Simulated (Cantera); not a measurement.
Input (Python, Cantera) and output of one run.

```python
import numpy as np
import cantera as ct

gas_names = """
    OH H2 NO2
""".split()
cond_names = """
    ZrN(s) ZrN(L) Zr(a) Zr(b) Zr(L)
""".split()


# ... load() reads the species with a 1 bar reference pressure and builds the phases ...
species = {s.name: s for s in load("nasa_gas.yaml", gas_names) + load("nasa_condensed.yaml", cond_names)}
# Each term lists the table entries of one substance; the one whose range holds T is used.
reactions = {
    '2 OH(g) + ZrN = H2(g) + Zr + NO2(g)':
        [(-2, ['OH']), (-1, ['ZrN(s)', 'ZrN(L)']), (1, ['H2']), (1, ['Zr(a)', 'Zr(b)', 'Zr(L)']), (1, ['NO2'])],
}


def pick(names, T):
    return next(species[n] for n in names if species[n].thermo.min_temp <= T <= species[n].thermo.max_temp)


results = []
for label, terms in reactions.items():
    print(label)
    print("     T/K   dH/kJ  dS/(J/K)   dG/kJ   log10 K")
    for T in [300, 1348, 1448, 1548, 1648, 1748, 1848]:
        used = [(nu, pick(names, T)) for nu, names in terms]
        dH = sum(nu * s.thermo.h(T) for nu, s in used) / 1e6
        dS = sum(nu * s.thermo.s(T) for nu, s in used) / 1e3
        dG = dH - T * dS / 1e3
        logK = -dG * 1e6 / (ct.gas_constant * T * np.log(10))
        results.append((label, T, dH, dS, dG, logK, [s.name for _, s in used]))
        print(f"{T:8g} {dH:8.1f} {dS:8.1f} {dG:8.1f} {logK:8.2f}")
```

It prints:

```
2 OH(g) + ZrN = H2(g) + Zr + NO2(g)
     T/K   dH/kJ  dS/(J/K)   dG/kJ   log10 K
     300    320.7      3.3    319.8   -55.67
    1348    321.1     -0.1    321.1   -12.44
    1448    320.7     -0.4    321.2   -11.59
    1548    320.2     -0.6    321.2   -10.84
    1648    319.8     -0.9    321.3   -10.18
    1748    319.4     -1.1    321.4    -9.60
    1848    319.1     -1.3    321.5    -9.09
```

Cantera with NASA thermochemical tables; ideal gases at 1 bar, condensed phases pure. ZrN: taken at fixed stoichiometry. Condensed species are held in their standard states even where they would react or evaporate.
